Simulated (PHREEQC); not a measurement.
PHREEQC input (ion-association model, wateq4f.dat):

```
SOLUTION_MASTER_SPECIES
  Tma  Tma+  0  Tma  74.145  # tetramethylammonium, taken as a free cation
SOLUTION_SPECIES
  Tma+ = Tma+
    -log_k 0
    -gamma 4.0 0
SOLUTION 1
  temp 25
  units mol/kgw
  pH 7 charge
  Tma 0.0018
  Al 0.13
  Na 0.1311
  C(4) 0.00055
END
```

Output (species under 1e-08 mol/kgw left out):

```
Initial solution 1.

-----------------------------Solution composition------------------------------

	Elements           Molality       Moles

	Al                1.300e-01   1.300e-01
	C(4)              5.500e-04   5.500e-04
	Na                1.311e-01   1.311e-01
	Tma               1.800e-03   1.800e-03

----------------------------Description of solution----------------------------

                                       pH  =  11.131      Charge balance
                                       pe  =   4.000
                        Activity of water  =   0.995
                 Ionic strength (mol/kgw)  =   1.329e-01
                       Mass of water (kg)  =   1.000e+00
                 Total alkalinity (eq/kg)  =   5.229e-01
                       Total CO2 (mol/kg)  =   5.500e-04
                       Temperature (°C)  =  25.00
                  Electrical balance (eq)  =  -3.879e-14
 Percent error, 100*(Cat-|An|)/(Cat+|An|)  =  -0.00
                               Iterations  =  11
                                  Total H  = 1.115343e+02
                                  Total O  = 5.602969e+01

----------------------------Distribution of species----------------------------

                                               Log       Log       Log    mole V
   Species          Molality    Activity  Molality  Activity     Gamma  cm³/mol

   OH-             1.822e-03   1.347e-03    -2.739    -2.871    -0.131     (0)
   H2O             5.551e+01   9.955e-01     1.744    -0.002     0.000     18.07
Al            1.300e-01
   Al(OH)4-        1.300e-01   9.843e-02    -0.886    -1.007    -0.121     (0)
   Al(OH)3         3.763e-07   3.880e-07    -6.424    -6.411     0.013     (0)
C(4)          5.500e-04
   CO3-2           2.848e-04   1.007e-04    -3.545    -3.997    -0.452     (0)
   NaCO3-          2.437e-04   1.879e-04    -3.613    -3.726    -0.113     (0)
   HCO3-           2.059e-05   1.588e-05    -4.686    -4.799    -0.113     (0)
   NaHCO3          8.680e-07   8.950e-07    -6.061    -6.048     0.013     (0)
Na            1.311e-01
   Na+             1.309e-01   1.002e-01    -0.883    -0.999    -0.116     (0)
   NaCO3-          2.437e-04   1.879e-04    -3.613    -3.726    -0.113     (0)
   NaHCO3          8.680e-07   8.950e-07    -6.061    -6.048     0.013     (0)
Tma           1.800e-03
   Tma+            1.800e-03   1.348e-03    -2.745    -2.870    -0.126     (0)

------------------------------Saturation indices-------------------------------

  Phase               SI** log IAP   log K(298 K,   1 atm)

  Al(OH)3(a)       -0.27     10.53   10.80  Al(OH)3
  Boehmite          1.95     10.53    8.58  AlOOH
  CO2(g)           -8.11     -9.58   -1.47  CO2
  Diaspore          3.65     10.53    6.88  AlOOH
  Gibbsite          2.42     10.53    8.11  Al(OH)3
  H2(g)           -30.26    -33.41   -3.15  H2
  H2O(g)           -1.51     -0.00    1.51  H2O
  Nahcolite        -5.25     -5.80   -0.55  NaHCO3
  Natron           -4.70     -6.01   -1.31  Na2CO3:10H2O
  O2(g)           -22.67    -25.56   -2.89  O2
  Thermonatrite    -6.12     -6.00    0.12  Na2CO3:H2O
  Trona           -11.00    -11.80   -0.80  NaHCO3:Na2CO3:2H2O

**For a gas, SI = log10(fugacity). Fugacity = pressure * phi / 1 atm.
  For ideal gases, phi = 1.
```

This is a speciation only: nothing precipitates in the calculation. Examples of supersaturated solids here: Boehmite (slow to form), Gibbsite (slow to form). Others may be too. (CH3)4N+ isn't in the database: it is added as a free cation with an ion size of 4 Å. Rows of some solids may be left out of the saturation table. The pe isn't typed and stays at its default of 4, so the indices of metals, sulfur and redox gases mean little.
